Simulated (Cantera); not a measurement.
Source: NASA polynomial tables (part measured, part estimated), evaluated in Cantera. Values are per mole of reaction as written; species without (g) are pure solids or liquids, kept so even where they would boil at 1 bar.

3 H(g) + 2 CrN → NH₃(g) + Cr₂N, with ΔH° = -591.0 kJ and ΔS° = -161.3 J/K at 300 K.

Task: How far is the shortcut ΔG° ≈ ΔH°(300 K) − T·ΔS°(300 K) from the full temperature-dependent value at 400, 550, 700, 850, 1000, 1150, 1300, 1450, 1600, 1750 K?

Result: 
```
T (K)  shortcut (kJ)  full (kJ)  difference (kJ)  difference in log10 K
-----  -------------  ---------  ---------------  ---------------------
400           -526.5     -525.6             -0.9                   0.11
550           -502.3     -497.9             -4.4                   0.42
700           -478.1     -468.4             -9.7                   0.72
850           -453.9     -437.9            -16.0                   0.98
1000          -429.7     -406.7            -23.1                   1.20
1150          -405.5     -374.9            -30.6                   1.39
1300          -381.3     -342.8            -38.5                   1.55
1450          -357.1     -310.5            -46.6                   1.68
1600          -332.9     -278.2            -54.8                   1.79
1750          -308.8     -245.8            -63.0                   1.88
```
The shortcut ignores the heat-capacity change of the reaction.
